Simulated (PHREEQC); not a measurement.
Part of a PHREEQC output (Pitzer model, pitzer.dat) (species under 1e-09 mol/kgw left out):

```
Initial solution 1.

-----------------------------Solution composition------------------------------

	Elements           Molality       Moles

	C(4)              1.400e-01   1.400e-01
	Mg                9.800e-04   9.800e-04
	Na                1.400e-01   1.400e-01
	S(6)              9.800e-04   9.800e-04

----------------------------Description of solution----------------------------

                                       pH  =   8.008      Charge balance
                                       pe  =   4.000
    Specific Conductance (µS/cm,  25°C)  = 10904
                        Density (g/cm³)  =   1.00548
                               Volume (L)  =   1.00632
                        Activity of water  =   0.995
                 Ionic strength (mol/kgw)  =   1.460e-01
                       Mass of water (kg)  =   1.000e+00
                 Total alkalinity (eq/kg)  =   1.400e-01
                       Total CO2 (mol/kg)  =   1.400e-01
                       Temperature (°C)  =  25.00
                  Electrical balance (eq)  =   4.633e-12
 Percent error, 100*(Cat-|An|)/(Cat+|An|)  =   0.00
                               Iterations  =  13
                         Gamma iterations  =   3
                      Osmotic coefficient  =   0.90457
                         Density of water  =   0.99704
                                  Total H  = 1.111477e+02
                                  Total O  = 5.592775e+01

----------------------------Distribution of species----------------------------

                                                    MacInnes  MacInnes
                                MacInnes       Log       Log       Log    mole V
   Species          Molality    Activity  Molality  Activity     Gamma  cm³/mol

   OH-             1.402e-06   1.027e-06    -5.853    -5.988    -0.135     -3.62
   H+              1.586e-08   9.812e-09    -7.800    -8.008    -0.208      0.00
   H2O             5.551e+01   9.954e-01     1.744    -0.002     0.000     18.07
C(4)          1.400e-01
   HCO3-           1.352e-01   1.133e-01    -0.869    -0.946    -0.077     25.32
   CO2             2.392e-03   2.451e-03    -2.621    -2.611     0.011     34.43
   CO3-2           2.319e-03   5.285e-04    -2.635    -3.277    -0.642     -2.35
   MgCO3           7.171e-05   7.171e-05    -4.144    -4.144     0.000    -17.09
Mg            9.800e-04
   Mg+2            9.083e-04   1.601e-04    -3.042    -3.796    -0.754    -21.02
   MgCO3           7.171e-05   7.171e-05    -4.144    -4.144     0.000    -17.09
   MgOH+           4.117e-08   2.522e-08    -7.385    -7.598    -0.213     (0)
Na            1.400e-01
   Na+             1.400e-01   1.048e-01    -0.854    -0.980    -0.126     -1.01
S(6)          9.800e-04
   SO4-2           9.800e-04   2.094e-04    -3.009    -3.679    -0.670     16.16

------------------------------Saturation indices-------------------------------

  Phase               SI** log IAP   log K(298 K,   1 atm)

  Brucite          -4.89    -15.77  -10.88  Mg(OH)2
  Burkeite        -15.74    -16.51   -0.77  Na6CO3(SO4)2
  CO2(g)           -1.14     -2.61   -1.47  CO2
  Epsomite         -5.64     -7.49   -1.85  MgSO4:7H2O
  H2O(g)           -1.50     -0.00    1.50  H2O
  Hexahydrite      -5.92     -7.49   -1.57  MgSO4:6H2O
  Kieserite        -7.21     -7.48   -0.27  MgSO4:H2O
  Leonhardite      -6.60     -7.48   -0.89  MgSO4:4H2O
  Magnesite         0.76     -7.07   -7.83  MgCO3
  Mirabilite       -4.42     -5.66   -1.24  Na2SO4:10H2O
  Nahcolite        -1.52    -12.26  -10.74  NaHCO3
  Natron           -4.43     -5.26   -0.82  Na2CO3:10H2O
  Pentahydrite     -6.20     -7.48   -1.28  MgSO4:5H2O
  Thenardite       -5.34     -5.64   -0.30  Na2SO4
  Trona            -6.12    -17.51  -11.38  Na3H(CO3)2:2H2O

**For a gas, SI = log10(fugacity). Fugacity = pressure * phi / 1 atm.
  For ideal gases, phi = 1.
```

Problem. What share of the C does its main species hold, and what mean charge does dissolved C carry?

Solution. HCO3- holds 97 % of the C; over all its species the charge per C is -1.00.

Precipitation was switched off in this run. The solution is supersaturated, for example in Magnesite (slow to form), so a real one may precipitate; this is no full list. Complexes and solids missing from the database can't appear. Rows of some solids may be left out of the saturation table. The pe isn't typed and stays at its default of 4, so the indices of metals, sulfur and redox gases mean little.
